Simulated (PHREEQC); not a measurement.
2.2 g of hydrous ferric oxide (600 m²/g; 0.2 weak and 0.005 strong sites per Fe, Dzombak-Morel constants, diffuse double layer) in 1 kg of water with 0.3 mol/kgw of an inert sodium salt and 7.3 mmol/kgw BaCl2, 0.57 mmol/kgw ZnSO4 and 0.031 mmol/kgw CdCl2, at 25 °C; the pH is set by adding NaOH or the inert anion's acid. Oxygen is held at 0.21 atm. No CO2 enters from the air. Precipitation was switched off in this run.

Base run: PHREEQC, ion-association model, wateq4f.dat. Each further column changes one thing. The table gives S sorbed (%).

```tsv
pH	base	no electrostatic term (-no_edl)	background salt from 0.3 to 0.03 mol/kgw	oxide from 2.2 to 11 g/kgw
4	91.8	0.2	[?]	99.2
4.38	90.5	0.2	99.5	99.0
4.75	87.9	0.2	99.0	98.7
5.5	73.6	0.2	94.5	[?]
5.88	59.7	0.2	[?]	92.2
6.25	43.6	0.2	[?]	83.5
6.62	28.1	0.3	54.8	67.1
7.38	6.6	0.3	[?]	21.3
7.75	2.5	0.3	5.8	8.4
8.12	0.9	0.3	1.8	[?]
8.5	0.3	0.3	0.5	0.9
9.25	0.0	0.1	0.1	0.1
9.62	0.0	0.1	0.0	0.1
10	0.0	0.0	0.0	0.0
```

Problem. What belongs in the gaps?

Solution. 
- 4, background salt from 0.3 to 0.03 mol/kgw: 99.7
- 5.5, oxide from 2.2 to 11 g/kgw: 96.2
- 5.88, background salt from 0.3 to 0.03 mol/kgw: 86.7
- 6.25, background salt from 0.3 to 0.03 mol/kgw: 73.1
- 7.38, background salt from 0.3 to 0.03 mol/kgw: 16.0
- 8.12, oxide from 2.2 to 11 g/kgw: 2.8

In at least one series the solution becomes supersaturated in solids that the run did not let form, among them Barite, Zincite(c).
